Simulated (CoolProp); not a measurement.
The fluid at 298.15 K and 0.154 MPa is throttled through a valve to 0.0128 MPa with no heat exchange. The same conditions are run with several fluids, on thermodynamics alone (safety and materials aside).

Computed with CoolProp (reference Helmholtz-energy equation of state of each fluid (R1336mzz(E): Akasaka 2023; propane: Lemmon 2009; CHF3 (R23): Penoncello 2003; cyclopropane: Polt 1992; chlorine: Thol 2021)). The equations of Platzer and Polt are older, rougher fits.

```tsv
fluid	temperature change (K)	final density (kg/m³)
R1336mzz(E)	…	…
propane	…	…
CHF3 (R23)	…	0.364
cyclopropane	-3.5	…
chlorine	…	…
```

**Question.** Some entries are withheld; supply them.

**Answer.** 
- R1336mzz(E), temperature change (K): -3.7
- R1336mzz(E), final density (kg/m³): 0.862
- propane, temperature change (K): -2.4
- propane, final density (kg/m³): 0.230
- CHF3 (R23), temperature change (K): -1.8
- cyclopropane, final density (kg/m³): 0.220
- chlorine, temperature change (K): -4.3
- chlorine, final density (kg/m³): 0.372
